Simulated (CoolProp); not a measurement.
The fluid at 298.15 K and 3.09 MPa is throttled through a valve to 1.99 MPa with no heat exchange. The same conditions are run with several fluids, on thermodynamics alone (safety and materials aside).

The numbers come from the reference Helmholtz-energy equation of state of each fluid (c-C4F8 (RC318): Platzer 1990; n-dodecane: Lemmon 2004; neopentane: Lemmon 2006; fluoroethane (R161): Wu 2012; dimethyl ether: Wu 2011) in CoolProp. The equations of Platzer and Polt are older, rougher fits.

```json
[
 {"fluid": "c-C4F8 (RC318)", "temperature change (K)": "+0.2", "final density (kg/m³)": "___"},
 {"fluid": "n-dodecane", "temperature change (K)": "___", "final density (kg/m³)": "___"},
 {"fluid": "neopentane", "temperature change (K)": "___", "final density (kg/m³)": "___"},
 {"fluid": "fluoroethane (R161)", "temperature change (K)": "___", "final density (kg/m³)": "___"},
 {"fluid": "dimethyl ether", "temperature change (K)": "+0.2", "final density (kg/m³)": "___"}
]
```

Q: Complete the blanks.

A: 
- c-C4F8 (RC318), final density (kg/m³): 1510
- n-dodecane, temperature change (K): +0.5
- n-dodecane, final density (kg/m³): 747
- neopentane, temperature change (K): +0.4
- neopentane, final density (kg/m³): 587
- fluoroethane (R161), temperature change (K): +0.1
- fluoroethane (R161), final density (kg/m³): 714
- dimethyl ether, final density (kg/m³): 664
